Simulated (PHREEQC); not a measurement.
Solution (20 °C): 0.22 mol/kgw HF, 0.0012 mol/kgw (CH3)4NF, 0.00044 mol/kgw H2SiF6 and 0.066 mol/kgw H3PO4. It is in equilibrium with CO2 at log p = -1 (atm). Otherwise closed; pH follows from the charge balance.

All values are PHREEQC results (ion-association model, phreeqc.dat), not measurements.

Precipitation was switched off in this run.

Question: Order these F species by the share of F that they hold, largest first: F-, SiF6-2, HF2-, HF.

Answer: HF (91 %), HF2- (4.7 %), F- (3.2 %), SiF6-2 (1.2 %)

The pH is 1.60 and the ionic strength 0.0303 mol/kgw. (CH3)4N+ isn't in the database: it is added as a free cation with an ion size of 4 Å. SiF6-2 is the database's only silicon fluoride.
